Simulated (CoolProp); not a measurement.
CF3OCH3 (HFE-143m) at 383.18 K and 7.09 MPa is throttled through a valve to 1.66 MPa with no heat exchange. Each further row changes one setting.

Values from CoolProp's reference Helmholtz-energy equation of state, Akasaka 2012.

| case | temperature change (K) | final phase | final density (kg/m³) |
|---|---|---|---|
| as stated | -43.4 | two-phase, vapour fraction 0.530 | 150 |
| outlet pressure 0.498 MPa | -89.8 | two-phase, vapour fraction 0.785 | 30.1 |
| outlet pressure 2.16 MPa | -31.3 | two-phase, vapour fraction 0.426 | 238 |
